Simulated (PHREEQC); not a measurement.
Synthetic water in mg/L, 53 °C, pH 6.62, pe 10.6:

```
constituent          mg/L
------------------  -----
Na                    417
K                    30.4
Ca                    131
Mg                   83.4
Cl                    600
S(6) as SO4           433
Alkalinity as HCO3    360
Ba                   2.75
B                   0.136
Pb                   10.4
Br                   27.2
```

Na is adjusted to close the charge balance.
Valence states are taken as typed.

All values are PHREEQC results (ion-association model, phreeqc.dat), not measurements.

No solid was allowed to form.

**Question.** What ionic strength, specific conductance does the model give?

**Answer.** ionic strength 0.0375 mol/kgw; specific conductance 5210 µS/cm.

**Question.** In which forms is K present?

**Answer.** K+ 98 %, KSO4- 1.6 % of the K.

The solution is supersaturated, for example in Barite, Cerussite, so a real one may precipitate; this is no full list. Away from 25 °C the constants follow the database's enthalpies or fits; those with neither stay at their 25 °C values.
